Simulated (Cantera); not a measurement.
Input: 1 mol SiO2, 0.93 mol CO, 9.9 mol N2, 3.6 mol CH4, held at 3.00 mbar.

Equilibrium computed with Cantera from the NASA thermochemical tables; the gas is ideal and each condensed phase is pure. Candidate condensed phases: C, C6H6, C7H8, C8H18, H2O, Si, SiC, SiO2, Si2N2O, Si3N4; 151 gas species. The tables' values for SiN are old estimates; treat these amounts as uncertain. Kinetics and transport are ignored. All values below are at 1752 °C.

Base state: N2 0.485, H2 0.341, CO 0.143, H 0.0205, HCN 0.00661, SiO 0.00141, Si 0.00117, HNC 0.000393 (mole fractions); condensed: C(graphite) + SiC(s).

What changes in the equilibrium state with this change: SiO2 replaced by PbO?


| species | before | after |
|---|---|---|
| N2 | 0.485 | 0.486 |
| H2 | 0.341 | 0.342 |
| CO | 0.143 | 0.0954 |
| Pb | 0 | 0.0494 |
| SiO | 0.00141 | 0 |
| H | 0.0205 | 0.0205 |
| Si | 0.00117 | 0 |
| SiC2 | 5.41e-5 | 0 |
| Si2C | 3.55e-5 | 0 |
| SiH | 2.39e-5 | 0 |
| SiN | 1.09e-5 | 0 |
| C(graphite), mol | 0.527 | 2.45 |
| SiC(s), mol | 0.944 | 0 |
Further candidate phases: Pb, PbO, PbO2, Pb3O4.
